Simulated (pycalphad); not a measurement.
All values are pycalphad results on the COST 507 light-alloy database (1999) (1 atm), not direct measurements. The database dates from 1999; later assessments differ in places, in temperatures and in the compounds included.

# Al-3.22Si-9.79C (at.%): equilibrium cooling sequence

| T (K) | phases above | phases below |
|---|---|---|
| 1225.7 | AL4C3 + liquid | AL4C3 + AL8SIC7 + liquid |
| 1088.2 | AL4C3 + AL8SIC7 + liquid | AL8SIC7 + liquid |
| 918.9 | AL8SIC7 + liquid | AL8SIC7 + fcc + liquid |
| 877.7 | AL8SIC7 + fcc + liquid | AL4SIC4 + fcc + liquid |
| 876.5 | AL4SIC4 + fcc + liquid | AL4SIC4 + fcc |
| 801.5 | AL4SIC4 + fcc | AL4SIC4 + diamond (Si) + fcc |
| 698 ± 1 | AL4SIC4 + diamond (Si) + fcc | AL8SIC7 + diamond (Si) + fcc |

Changes were sought between steps of 40 K, so a narrower field can be missed. At the top of the range, 1850 K, the alloy is not yet fully liquid: it holds liquid + AL4C3.

Database names, with the compositions (at.%) that they take in these runs: AL4C3: Al 57 C 43; AL8SIC7: Al 50 C 44 Si 6; AL4SIC4: Al 44 C 44 Si 11.
